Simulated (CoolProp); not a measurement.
The fluid at 319.24 K and 0.00712 MPa (gas) is heated at constant pressure to 466.5 K. The same conditions are run with several fluids, on thermodynamics alone (safety and materials aside).

The numbers come from the reference Helmholtz-energy equation of state of each fluid (R365MFC: Lemmon 2016; isobutane: Bücker 2006; isopentane: Lemmon 2006) in CoolProp.

```json
[
 {"fluid": "R365MFC", "heat (kJ/kg)": "(withheld)", "final density (kg/m³)": "(withheld)"},
 {"fluid": "isobutane", "heat (kJ/kg)": "(withheld)", "final density (kg/m³)": "(withheld)"},
 {"fluid": "isopentane", "heat (kJ/kg)": "(withheld)", "final density (kg/m³)": "(withheld)"}
]
```

Fill in the missing entries.


- R365MFC, heat (kJ/kg): 170
- R365MFC, final density (kg/m³): 0.272
- isobutane, heat (kJ/kg): 310
- isobutane, final density (kg/m³): 0.107
- isopentane, heat (kJ/kg): 307
- isopentane, final density (kg/m³): 0.133
